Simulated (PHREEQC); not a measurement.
Part of a PHREEQC output (ion-association model, phreeqc.dat) (species under 1e-09 mol/kgw left out):

```
Initial solution 1.

-----------------------------Solution composition------------------------------

	Elements           Molality       Moles

	C(4)              6.900e-02   6.900e-02
	K                 6.900e-02   6.900e-02
	Na                2.200e-01   2.200e-01
	S(6)              1.100e-01   1.100e-01

----------------------------Description of solution----------------------------

                                       pH  =   7.952      Charge balance
                                       pe  =   4.000
    Specific Conductance (µS/cm,  20°C)  = 18521
                        Density (g/cm³)  =   1.01665
                               Volume (L)  =   1.00577
                        Activity of water  =   0.993
                 Ionic strength (mol/kgw)  =   3.419e-01
                       Mass of water (kg)  =   1.000e+00
                 Total alkalinity (eq/kg)  =   6.900e-02
                       Total CO2 (mol/kg)  =   6.900e-02
                       Temperature (°C)  =  20.00
                  Electrical balance (eq)  =   8.327e-17
 Percent error, 100*(Cat-|An|)/(Cat+|An|)  =   0.00
                               Iterations  =   6
                                  Total H  = 1.110792e+02
                                  Total O  = 5.615208e+01

----------------------------Distribution of species----------------------------

                                               Log       Log       Log    mole V
   Species          Molality    Activity  Molality  Activity     Gamma  cm³/mol

   OH-             9.155e-07   6.090e-07    -6.038    -6.215    -0.177     -3.46
   H+              1.432e-08   1.116e-08    -7.844    -7.952    -0.109      0.00
   H2O             5.551e+01   9.926e-01     1.744    -0.003     0.000     18.05
C(4)          6.900e-02
   HCO3-           6.327e-02   4.527e-02    -1.199    -1.344    -0.145     25.61
   NaHCO3          3.466e-03   3.750e-03    -2.460    -2.426     0.034      1.80
   CO2             1.133e-03   1.226e-03    -2.946    -2.912     0.034     34.19
   CO3-2           6.518e-04   1.709e-04    -3.186    -3.767    -0.581     -3.49
   NaCO3-          4.806e-04   3.524e-04    -3.318    -3.453    -0.135      0.52
   (CO2)2          2.152e-08   2.328e-08    -7.667    -7.633     0.034     68.37
K             6.900e-02
   K+              6.154e-02   4.143e-02    -1.211    -1.383    -0.172      9.28
   KSO4-           7.458e-03   5.337e-03    -2.127    -2.273    -0.145     34.46
Na            2.200e-01
   Na+             1.966e-01   1.431e-01    -0.706    -0.844    -0.138     -1.03
   NaSO4-          1.944e-02   1.391e-02    -1.711    -1.857    -0.145     18.92
   NaHCO3          3.466e-03   3.750e-03    -2.460    -2.426     0.034      1.80
   NaCO3-          4.806e-04   3.524e-04    -3.318    -3.453    -0.135      0.52
S(6)          1.100e-01
   SO4-2           8.310e-02   2.004e-02    -1.080    -1.698    -0.618     15.79
   NaSO4-          1.944e-02   1.391e-02    -1.711    -1.857    -0.145     18.92
   KSO4-           7.458e-03   5.337e-03    -2.127    -2.273    -0.145     34.46
   HSO4-           2.663e-08   1.953e-08    -7.575    -7.709    -0.135     40.38

------------------------------Saturation indices-------------------------------

  Phase               SI** log IAP   log K(293 K,   1 atm)

  CO2(g)           -1.50     -2.91   -1.41  CO2
  H2(g)           -23.94    -27.03   -3.09  H2
  H2O(g)           -1.64     -0.00    1.63  H2O
  O2(g)           -37.11    -39.96   -2.85  O2

**For a gas, SI = log10(fugacity). Fugacity = pressure * phi / 1 atm.
  For ideal gases, phi = 1.
```

What share of the S does its main species hold, and what mean charge does dissolved S carry?

SO4-2 holds 76 % of the S; over all its species the charge per S is -1.76.

Precipitation was switched off in this run. Rows of some solids may be left out of the saturation table. The pe isn't typed and stays at its default of 4, so the indices of metals, sulfur and redox gases mean little.
